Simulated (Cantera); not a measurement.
**Adiabatic ignition**

An adiabatic, constant-volume homogeneous reactor starts with 13.4 % C₂H₄, 18.2 % O₂, 68.5 % N₂, equivalence ratio 2.2, at 1050 K and 345 Torr.

Cantera simulation using GRI-Mech 3.0 (53 species, 325 reactions); the numbers are that mechanism's predictions, not measurements. GRI-Mech 3.0 was tuned for natural gas; its chemistry of ethylene as a main component is partial and can be far from experiment.

```tsv
t (s)	T (K)	P (bar)	x C₂H₄	x O₂	x NO₂	x CH₂O	x C₂H	x H₂O₂	x H₂O
1.00e-6	1050	0.460	0.134	0.182	<1e-12	<1e-12	<1e-12	<1e-12	<1e-12
2.45e-6	1050	0.460	0.134	0.182	<1e-12	<1e-12	<1e-12	<1e-12	<1e-12
6.02e-6	1050	0.460	0.134	0.182	<1e-12	<1e-12	<1e-12	<1e-12	<1e-12
1.48e-5	1050	0.460	0.134	0.182	<1e-12	<1e-12	<1e-12	<1e-12	<1e-12
3.62e-5	1050	0.460	0.134	0.182	<1e-12	<1e-12	<1e-12	<1e-12	<1e-12
8.88e-5	1050	0.460	0.134	0.182	<1e-12	<1e-12	<1e-12	<1e-12	<1e-12
0.000218	1050	0.460	0.134	0.182	<1e-12	<1e-12	<1e-12	<1e-12	<1e-12
0.000534	1050	0.460	0.134	0.182	<1e-12	<1e-12	<1e-12	<1e-12	<1e-12
0.00131	1050	0.460	0.134	0.182	<1e-12	1.87e-12	<1e-12	<1e-12	1.23e-12
0.00321	1050	0.460	0.134	0.182	<1e-12	8.62e-12	<1e-12	<1e-12	5.63e-12
0.00788	1050	0.460	0.134	0.182	<1e-12	5.43e-11	<1e-12	<1e-12	3.57e-11
0.0193	1050	0.460	0.134	0.182	<1e-12	1.08e-9	<1e-12	<1e-12	7.20e-10
0.0474	1050	0.460	0.134	0.182	<1e-12	2.65e-6	<1e-12	3.08e-7	2.02e-6
0.116	2680	1.44	<1e-12	2.35e-5	2.61e-9	1.71e-8	<1e-12	3.69e-9	0.0626
0.285	2680	1.44	<1e-12	2.35e-5	2.61e-9	1.71e-8	<1e-12	3.69e-9	0.0626
0.700	2680	1.44	<1e-12	2.35e-5	2.61e-9	1.71e-8	<1e-12	3.69e-9	0.0626
```
x: mole fraction; the columns are a selection and need not sum to one.

```yaml
time_of_steepest_temperature_rise: 50.2 ms
temperature at 0.700 s: 2680 K
equilibrium_temperature: 2680 K
x(C₂H₄) at 0.700 s: <1e-12 (gas-phase equilibrium <1e-12)
x(O₂) at 0.700 s: 2.35e-5 (gas-phase equilibrium 2.35e-5)
x(NO₂) at 0.700 s: 2.61e-9 (gas-phase equilibrium 2.61e-9)
```
